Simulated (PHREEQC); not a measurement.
PHREEQC input (Pitzer model, pitzer.dat):

```
SOLUTION 1
  temp 40
  units mol/kgw
  pH 7 charge
  Cl 3.55
  Mg 1.7
  S(6) 0.0084
  K 0.0168
  Na 0.15
END
```

Output:

```
Initial solution 1.

-----------------------------Solution composition------------------------------

	Elements           Molality       Moles

	Cl                3.550e+00   3.550e+00
	K                 1.680e-02   1.680e-02
	Mg                1.700e+00   1.700e+00
	Na                1.500e-01   1.500e-01
	S(6)              8.400e-03   8.400e-03

----------------------------Description of solution----------------------------

                                       pH  =   5.214      Charge balance
                                       pe  =   4.000
    Specific Conductance (µS/cm,  40°C)  = 160044
                        Density (g/cm³)  =   1.11737
                               Volume (L)  =   1.04898
                        Activity of water  =   0.875
                 Ionic strength (mol/kgw)  =   5.275e+00
                       Mass of water (kg)  =   1.000e+00
                 Total alkalinity (eq/kg)  =   5.977e-14
                       Temperature (°C)  =  40.00
                  Electrical balance (eq)  =  -2.083e-10
 Percent error, 100*(Cat-|An|)/(Cat+|An|)  =  -0.00
                               Iterations  =  15
                         Gamma iterations  =   5
                      Osmotic coefficient  =   1.36940
                         Density of water  =   0.99221
                                  Total H  = 1.110124e+02
                                  Total O  = 5.553982e+01

----------------------------Distribution of species----------------------------

                                                    MacInnes  MacInnes
                                MacInnes       Log       Log       Log    mole V
   Species          Molality    Activity  Molality  Activity     Gamma  cm³/mol

   H+              1.902e-06   6.110e-06    -5.721    -5.214     0.507      0.00
   OH-             5.360e-08   4.192e-09    -7.271    -8.378    -1.107      4.42
   H2O             5.551e+01   8.747e-01     1.744    -0.058     0.000     18.16
Cl            3.550e+00
   Cl-             3.550e+00   2.177e+00     0.550     0.338    -0.212     20.25
K             1.680e-02
   K+              1.680e-02   1.445e-02    -1.775    -1.840    -0.065     11.88
Mg            1.700e+00
   Mg+2            1.700e+00   2.369e+00     0.230     0.374     0.144    -18.45
   MgOH+           1.910e-06   1.831e-06    -5.719    -5.737    -0.018     (0)
Na            1.500e-01
   Na+             1.500e-01   2.255e-01    -0.824    -0.647     0.177      1.34
S(6)          8.400e-03
   SO4-2           8.400e-03   6.185e-05    -2.076    -4.209    -2.133     26.19
   HSO4-           6.187e-08   5.519e-08    -7.209    -7.258    -0.050     42.81

------------------------------Saturation indices-------------------------------

  Phase               SI** log IAP   log K(313 K,   1 atm)

  Arcanite         -6.18     -7.89   -1.71  K2SO4
  Bischofite       -3.71      0.70    4.41  MgCl2:6H2O
  Brucite          -5.67    -16.38  -10.71  Mg(OH)2
  Carnallite       -5.25     -0.80    4.45  KMgCl3:6H2O
  Epsomite         -2.49     -4.24   -1.75  MgSO4:7H2O
  Glaserite       -10.99    -14.58   -3.59  NaK3(SO4)2
  H2O(g)           -1.20     -0.06    1.14  H2O
  Halite           -1.92     -0.31    1.61  NaCl
  Hexahydrite      -2.57     -4.18   -1.61  MgSO4:6H2O
  Kainite          -5.32     -5.51   -0.19  KMgClSO4:3H2O
  Kieserite        -3.34     -3.89   -0.55  MgSO4:H2O
  Leonhardite      -3.18     -4.07   -0.89  MgSO4:4H2O
  Leonite          -7.98    -11.96   -3.98  K2Mg(SO4)2:4H2O
  MgCl2_2H2O      -12.43      0.93   13.37  MgCl2:2H2O
  MgCl2_4H2O       -5.86      0.82    6.68  MgCl2:4H2O
  Mirabilite       -5.42     -6.08   -0.67  Na2SO4:10H2O
  Misenite        -64.66    -75.46  -10.81  K8H6(SO4)7
  Pentahydrite     -2.84     -4.12   -1.28  MgSO4:5H2O
  Schoenite        -7.74    -12.07   -4.33  K2Mg(SO4)2:6H2O
  Sylvite          -2.54     -1.50    1.04  KCl
  Thenardite       -5.13     -5.50   -0.37  Na2SO4

**For a gas, SI = log10(fugacity). Fugacity = pressure * phi / 1 atm.
  For ideal gases, phi = 1.
```

No solid was allowed to form. Species that the database lacks are ignored. Constants without temperature data keep their 25 °C values here. Rows of some solids may be left out of the saturation table. The pe isn't typed and stays at its default of 4, so the indices of metals, sulfur and redox gases mean little. Solids whose constants lack an enthalpy keep their 25 °C log K in the table.
